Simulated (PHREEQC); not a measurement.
A made-up water analysis in mg/L, 85 °C, pH 1.87, pe 9.2:

| constituent | mg/L |
|---|---|
| Na | 99.2 |
| K | 679 |
| Ca | 325 |
| Mg | 30.3 |
| Cl | 371 |
| S(6) as SO4 | 2820 |
| Ba | 1.63 |
| Al | 14.2 |

Valence states are taken as typed.

Equilibrium calculation in PHREEQC: ion-association model, wateq4f.dat.

| quantity | before | after |
|---|---|---|
| ionic strength (mol/kgw) | 0.0601 | 0.0720 |
| HSO4- (mol/kgw) | 0.0192 | 0.0177 |
| SO4-2 (mol/kgw) | 0.00617 | 0.00594 |
| Ca+2 (mol/kgw) | 0.00580 | 0.0121 |
| CaSO4 (mol/kgw) | 0.00180 | 0.00322 |
| KSO4- (mol/kgw) | 0.000670 | 0.000608 |
| SI of Gypsum (CaSO4:2H2O) | -0.48 | -0.22 |
| SI of Barite (BaSO4) | +1.42 | +1.37 |

What was changed between the two runs?
A) Al from 14.2 to 42.6 mg/L
B) temperature from 85 to 50 °C at the same typed pH
C) Ca from 325 to 650 mg/L

C, Ca from 325 to 650 mg/L

No solid was allowed to form. Some of these states are supersaturated (in Barite, for instance). Away from 25 °C the constants follow the database's enthalpies or fits; those with neither stay at their 25 °C values.
